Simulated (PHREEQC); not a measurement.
Consider water at 25 °C with 2.8 mol MgCl2, 0.036 mol MgSO4 and 0.00039 mol H4SiO4 per kg of water. Closed to the air; pH follows from the charge balance.

Equilibrium calculation in PHREEQC: Pitzer model, pitzer.dat.

**Question.** Give the saturation index SI = log(IAP/K) of Epsomite (MgSO4:7H2O), Hexahydrite (MgSO4:6H2O), MgCl2_4H2O (MgCl2:4H2O), SiO2(a) (SiO2), Kieserite (MgSO4:H2O), before anything precipitates. Which could form?

**Answer.** Epsomite -1.36; Hexahydrite -1.51; MgCl2_4H2O -4.63; SiO2(a) +0.09; Kieserite -2.17. Supersaturated: SiO2(a). (pH 4.63.)

In brines, pH and single-ion activities rest on the MacInnes convention.
